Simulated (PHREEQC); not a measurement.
Part of a PHREEQC output (ion-association model, phreeqc.dat) (species under 1e-09 mol/kgw left out):

```
Initial solution 1.

-----------------------------Solution composition------------------------------

	Elements           Molality       Moles

	F                 3.002e-03   3.002e-03
	Si                4.400e-04   4.400e-04
	Tma               9.200e-05   9.200e-05

----------------------------Description of solution----------------------------

                                       pH  =   3.135      Charge balance
                                       pe  =   4.000
    Specific Conductance (µS/cm,  70°C)  = 669
                        Density (g/cm³)  =   0.97782
                               Volume (L)  =   1.02280
                        Activity of water  =   1.000
                 Ionic strength (mol/kgw)  =   8.525e-04
                       Mass of water (kg)  =   1.000e+00
                 Total alkalinity (eq/kg)  =  -2.910e-03
                       Temperature (°C)  =  70.00
                  Electrical balance (eq)  =   2.430e-17
 Percent error, 100*(Cat-|An|)/(Cat+|An|)  =   0.00
                               Iterations  =  10
                                  Total H  = 1.110171e+02
                                  Total O  = 5.550797e+01

----------------------------Distribution of species----------------------------

                                               Log       Log       Log    mole V
   Species          Molality    Activity  Molality  Activity     Gamma  cm³/mol

   H+              7.588e-04   7.331e-04    -3.120    -3.135    -0.015      0.00
   H2O             5.551e+01   9.999e-01     1.744    -0.000     0.000     18.43
F             3.002e-03
   HF              2.137e-03   2.137e-03    -2.670    -2.670     0.000     13.74
   F-              8.395e-04   8.096e-04    -3.076    -3.092    -0.016     -2.19
   HF2-            7.849e-06   7.570e-06    -5.105    -5.121    -0.016     22.48
   SiF6-2          1.704e-06   1.477e-06    -5.768    -5.831    -0.062     42.48
Si            4.400e-04
   H4SiO4          4.383e-04   4.384e-04    -3.358    -3.358     0.000     49.70
   SiF6-2          1.704e-06   1.477e-06    -5.768    -5.831    -0.062     42.48
Tma           9.200e-05
   Tma+            9.200e-05   8.874e-05    -4.036    -4.052    -0.016     (0)

------------------------------Saturation indices-------------------------------

  Phase               SI** log IAP   log K(343 K,   1 atm)

  Chalcedony       -0.26     -3.36   -3.10  SiO2
  H2(g)           -14.45    -17.59   -3.14  H2
  H2O(g)           -0.51     -0.00    0.51  H2O
  O2(g)           -41.50    -44.58   -3.09  O2
  Quartz            0.05     -3.36   -3.40  SiO2
  SiO2(a)          -0.97     -3.36   -2.39  SiO2

**For a gas, SI = log10(fugacity). Fugacity = pressure * phi / 1 atm.
  For ideal gases, phi = 1.
```

What share of the F does its main species hold, and what mean charge does dissolved F carry?

HF holds 71 % of the F; over all its species the charge per F is -0.28.

This is a speciation only: nothing precipitates in the calculation. Species that the database lacks are ignored. (CH3)4N+ isn't in the database: it is added as a free cation with an ion size of 4 Å. Constants without temperature data keep their 25 °C values here. SiF6-2 is the database's only silicon fluoride. Rows of some solids may be left out of the saturation table. The pe isn't typed and stays at its default of 4, so the indices of metals, sulfur and redox gases mean little. The printed conductance leaves out ions that have no diffusion coefficient in the database. Solids whose constants lack an enthalpy keep their 25 °C log K in the table.
